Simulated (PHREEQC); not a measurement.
Part of a PHREEQC output (ion-association model, phreeqc.dat) (species under 1e-09 mol/kgw left out):

```
Initial solution 1.

-----------------------------Solution composition------------------------------

	Elements           Molality       Moles

	B                 2.600e-03   2.600e-03
	C(4)              1.822e-01   1.822e-01  Equilibrium with CO2(g)
	Na                1.600e-01   1.600e-01

----------------------------Description of solution----------------------------

                                       pH  =   6.988      Charge balance
                                       pe  =   4.000
    Specific Conductance (µS/cm,  40°C)  = 15773
                        Density (g/cm³)  =   1.00186
                               Volume (L)  =   1.01269
                        Activity of water  =   0.994
                 Ionic strength (mol/kgw)  =   1.531e-01
                       Mass of water (kg)  =   1.000e+00
                 Total alkalinity (eq/kg)  =   1.600e-01
                       Total CO2 (mol/kg)  =   1.822e-01
                       Temperature (°C)  =  40.00
                  Electrical balance (eq)  =  -7.671e-14
 Percent error, 100*(Cat-|An|)/(Cat+|An|)  =  -0.00
                               Iterations  =   6
                                  Total H  = 1.111790e+02
                                  Total O  = 5.603776e+01

----------------------------Distribution of species----------------------------

                                               Log       Log       Log    mole V
   Species          Molality    Activity  Molality  Activity     Gamma  cm³/mol

   OH-             3.923e-07   2.835e-07    -6.406    -6.547    -0.141     -3.23
   H+              1.277e-07   1.027e-07    -6.894    -6.988    -0.095      0.00
   H2O             5.551e+01   9.943e-01     1.744    -0.003     0.000     18.16
B             2.600e-03
   H3BO3           2.574e-03   2.667e-03    -2.589    -2.574     0.015     40.18
   H2BO3-          2.576e-05   1.939e-05    -4.589    -4.712    -0.123     (0)
C(4)          1.822e-01
   HCO3-           1.521e-01   1.152e-01    -0.818    -0.939    -0.121     26.15
   CO2             2.278e-02   2.360e-02    -1.642    -1.627     0.015     35.16
   NaHCO3          6.667e-03   6.906e-03    -2.176    -2.161     0.015      1.80
   NaCO3-          3.956e-04   2.978e-04    -3.403    -3.526    -0.123      1.00
   CO3-2           2.046e-04   6.733e-05    -3.689    -4.172    -0.483     -3.37
   (CO2)2          1.554e-05   1.610e-05    -4.808    -4.793     0.015     70.32
Na            1.600e-01
   Na+             1.529e-01   1.156e-01    -0.815    -0.937    -0.122     -0.38
   NaHCO3          6.667e-03   6.906e-03    -2.176    -2.161     0.015      1.80
   NaCO3-          3.956e-04   2.978e-04    -3.403    -3.526    -0.123      1.00

------------------------------Saturation indices-------------------------------

  Phase               SI** log IAP   log K(313 K,   1 atm)

  CO2(g)           -0.00     -1.63   -1.63  CO2	 Pressure   1.0 atm, phi 0.995
  H2(g)           -22.06    -25.19   -3.13  H2
  H2O(g)           -1.14     -0.00    1.14  H2O
  O2(g)           -34.41    -37.40   -2.98  O2

**For a gas, SI = log10(fugacity). Fugacity = pressure * phi / 1 atm.
  For ideal gases, phi = 1.
```

Task: What share of the Na does its main species hold, and what mean charge does dissolved Na carry?

Result: Na+ holds 96 % of the Na; over all its species the charge per Na is 0.95.

This is a speciation only: nothing precipitates in the calculation. At this temperature some constants are extrapolated from 25 °C, and those without enthalpy data are left unchanged. Rows of some solids may be left out of the saturation table. The pe isn't typed and stays at its default of 4, so the indices of metals, sulfur and redox gases mean little. Solids whose constants lack an enthalpy keep their 25 °C log K in the table.
